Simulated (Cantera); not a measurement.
Cantera run:

```python
import numpy as np
import cantera as ct

gas_names = """
    C CH CH2 CH3 CH4 C2 C2H C2H2,acetylene C2H2,vinylidene C2H3,vinyl C2H4 C2H5 C2H6 C3 C3H3,propargyl
    C3H4,allene C3H4,propyne C3H4,cyclo- C3H5,allyl C3H6,propylene C3H6,cyclo- C3H7,n-propyl
    C3H7,i-propyl C3H8 C4 C4H2 C4H4,1,3-cyclo- C4H6,butadiene C4H6,2-butyne C4H6,cyclo- C4H8,1-butene
    C4H8,cis2-buten C4H8,tr2-butene C4H8,isobutene C4H8,cyclo- C4H9,n-butyl C4H9,i-butyl C4H9,s-butyl
    C4H9,t-butyl C4H10,isobutane C4H10,n-butane C5 C5H6,1,3cyclo- C5H8,cyclo- C5H10,1-pentene
    C5H10,cyclo- C5H11,pentyl C5H11,t-pentyl C5H12,n-pentane C5H12,i-pentane CH3C(CH3)2CH3 C6H2
    C6H5,phenyl C6H6 C6H10,cyclo- C6H12,1-hexene C6H12,cyclo- C6H13,n-hexyl C7H7,benzyl C7H8
    C7H14,1-heptene C7H15,n-heptyl C7H16,n-heptane C8H8,styrene C8H10,ethylbenz C8H16,1-octene
    C8H17,n-octyl C8H18,isooctane C8H18,n-octane C9H19,n-nonyl C10H8,naphthale C10H21,n-decyl
    C12H9,o-bipheny C12H10,bipheny H H2 Si SiC SiC2 SiC4H12 SiH SiH2 SiH3 SiH4 Si2 Si2C Si3
""".split()
cond_names = """
    C(gr) C6H6(L) C7H8(L) C8H18(L),n-octa Si(cr) Si(L) SiC(b)
""".split()


def load(file, names, dense=False):
    # The tables refer to 1 bar. Condensed volumes are neglected.
    table = {s.name: s for s in ct.Species.list_from_file(file)}
    out = []
    for n in names:
        d = dict(table[n].input_data)
        d["thermo"] = dict(d["thermo"], **{"reference-pressure": 1e5})
        if dense:
            d["equation-of-state"] = {"model": "constant-volume", "density": "1e6 g/cm^3"}
        out.append(ct.Species.from_dict(d))
    return out


gas = ct.Solution(thermo="ideal-gas", species=load("nasa_gas.yaml", gas_names))
cond = {s.name: ct.Solution(thermo="fixed-stoichiometry", species=[s], name=s.name)
        for s in load("nasa_condensed.yaml", cond_names, dense=True)}
atoms = {
    'CH3SiH3': {'C': 1, 'H': 6, 'Si': 1},
    'C3H8': {'C': 3, 'H': 8},
    'H2': {'H': 2},
}
top_T = {'C(gr)': 4500, 'SiC(b)': 3050}  # K; cautious upper limits of use, not melting points


def equilibrate(T, P, feed):
    n = {}
    for name, mol in feed.items():
        for a, k in atoms[name].items():
            n[a] = n.get(a, 0.0) + k * mol
    gas.TPX = T, P, n
    mass = sum(n.values()) * gas.mean_molecular_weight
    gas.equilibrate("TP")
    valid = [c for c in cond.values() if c.min_temp <= T <= top_T.get(c.name, c.max_temp)]
    mix = ct.Mixture([(gas, mass / gas.mean_molecular_weight)] + [(c, 0.0) for c in valid])
    mix.T, mix.P = T, P
    mix.equilibrate("TP", solver="vcs", rtol=1e-11, max_steps=5000)
    return mix


results = []
feed = {'CH3SiH3': 1, 'C3H8': 0.038, 'H2': 81}  # mol
for P in [100, 220, 460, 1000, 2200, 4600, 10000, 22000, 46000, 100000]:
    for T in [1175, 1225, 1275, 1325, 1375, 1425, 1475, 1525, 1575, 1625, 1675]:
        mix = equilibrate(T, P, feed)
        results.append((T, P, feed, dict(zip(mix.species_names, mix.species_moles))))

for T, P, feed, n in results:
    print(f"{T:7g} {P:10.4g}  " + (" + ".join(c for c in cond_names if n.get(c, 0) > 1e-12) or "gas only"))
```

It prints:

```
   1175        100  C(gr) + SiC(b)
   1225        100  C(gr) + SiC(b)
   1275        100  C(gr) + SiC(b)
   1325        100  C(gr) + SiC(b)
   1375        100  C(gr) + SiC(b)
   1425        100  C(gr) + SiC(b)
   1475        100  C(gr) + SiC(b)
   1525        100  C(gr) + SiC(b)
   1575        100  C(gr) + SiC(b)
   1625        100  C(gr) + SiC(b)
   1675        100  C(gr) + SiC(b)
   1175        220  C(gr) + SiC(b)
   1225        220  C(gr) + SiC(b)
   1275        220  C(gr) + SiC(b)
   1325        220  C(gr) + SiC(b)
   1375        220  C(gr) + SiC(b)
   1425        220  C(gr) + SiC(b)
   1475        220  C(gr) + SiC(b)
   1525        220  C(gr) + SiC(b)
   1575        220  C(gr) + SiC(b)
   1625        220  C(gr) + SiC(b)
   1675        220  C(gr) + SiC(b)
   1175        460  C(gr) + SiC(b)
   1225        460  C(gr) + SiC(b)
   1275        460  C(gr) + SiC(b)
   1325        460  C(gr) + SiC(b)
   1375        460  C(gr) + SiC(b)
   1425        460  C(gr) + SiC(b)
   1475        460  C(gr) + SiC(b)
   1525        460  C(gr) + SiC(b)
   1575        460  C(gr) + SiC(b)
   1625        460  C(gr) + SiC(b)
   1675        460  C(gr) + SiC(b)
   1175       1000  C(gr) + SiC(b)
   1225       1000  C(gr) + SiC(b)
   1275       1000  C(gr) + SiC(b)
   1325       1000  C(gr) + SiC(b)
   1375       1000  C(gr) + SiC(b)
   1425       1000  C(gr) + SiC(b)
   1475       1000  C(gr) + SiC(b)
   1525       1000  C(gr) + SiC(b)
   1575       1000  C(gr) + SiC(b)
   1625       1000  C(gr) + SiC(b)
   1675       1000  C(gr) + SiC(b)
   1175       2200  C(gr) + SiC(b)
   1225       2200  C(gr) + SiC(b)
   1275       2200  C(gr) + SiC(b)
   1325       2200  C(gr) + SiC(b)
   1375       2200  C(gr) + SiC(b)
   1425       2200  C(gr) + SiC(b)
   1475       2200  C(gr) + SiC(b)
   1525       2200  C(gr) + SiC(b)
   1575       2200  C(gr) + SiC(b)
   1625       2200  C(gr) + SiC(b)
   1675       2200  C(gr) + SiC(b)
   1175       4600  C(gr) + SiC(b)
   1225       4600  C(gr) + SiC(b)
   1275       4600  C(gr) + SiC(b)
   1325       4600  C(gr) + SiC(b)
   1375       4600  C(gr) + SiC(b)
   1425       4600  C(gr) + SiC(b)
   1475       4600  C(gr) + SiC(b)
   1525       4600  C(gr) + SiC(b)
   1575       4600  C(gr) + SiC(b)
   1625       4600  C(gr) + SiC(b)
   1675       4600  C(gr) + SiC(b)
   1175      1e+04  SiC(b)
   1225      1e+04  C(gr) + SiC(b)
   1275      1e+04  C(gr) + SiC(b)
   1325      1e+04  C(gr) + SiC(b)
   1375      1e+04  C(gr) + SiC(b)
   1425      1e+04  C(gr) + SiC(b)
   1475      1e+04  C(gr) + SiC(b)
   1525      1e+04  C(gr) + SiC(b)
   1575      1e+04  C(gr) + SiC(b)
   1625      1e+04  C(gr) + SiC(b)
   1675      1e+04  C(gr) + SiC(b)
   1175    2.2e+04  SiC(b)
   1225    2.2e+04  SiC(b)
   1275    2.2e+04  SiC(b)
   1325    2.2e+04  SiC(b)
   1375    2.2e+04  C(gr) + SiC(b)
   1425    2.2e+04  C(gr) + SiC(b)
   1475    2.2e+04  C(gr) + SiC(b)
   1525    2.2e+04  C(gr) + SiC(b)
   1575    2.2e+04  C(gr) + SiC(b)
   1625    2.2e+04  C(gr) + SiC(b)
   1675    2.2e+04  C(gr) + SiC(b)
   1175    4.6e+04  SiC(b)
   1225    4.6e+04  SiC(b)
   1275    4.6e+04  SiC(b)
   1325    4.6e+04  SiC(b)
   1375    4.6e+04  SiC(b)
   1425    4.6e+04  SiC(b)
   1475    4.6e+04  C(gr) + SiC(b)
   1525    4.6e+04  C(gr) + SiC(b)
   1575    4.6e+04  C(gr) + SiC(b)
   1625    4.6e+04  C(gr) + SiC(b)
   1675    4.6e+04  C(gr) + SiC(b)
   1175      1e+05  SiC(b)
   1225      1e+05  SiC(b)
   1275      1e+05  SiC(b)
   1325      1e+05  SiC(b)
   1375      1e+05  SiC(b)
   1425      1e+05  SiC(b)
   1475      1e+05  SiC(b)
   1525      1e+05  SiC(b)
   1575      1e+05  SiC(b)
   1625      1e+05  SiC(b)
   1675      1e+05  C(gr) + SiC(b)
```

These are equilibrium values from Cantera (NASA tables, ideal gas, pure condensed phases), not measurements of a reactor. The feed counts by its element totals alone.
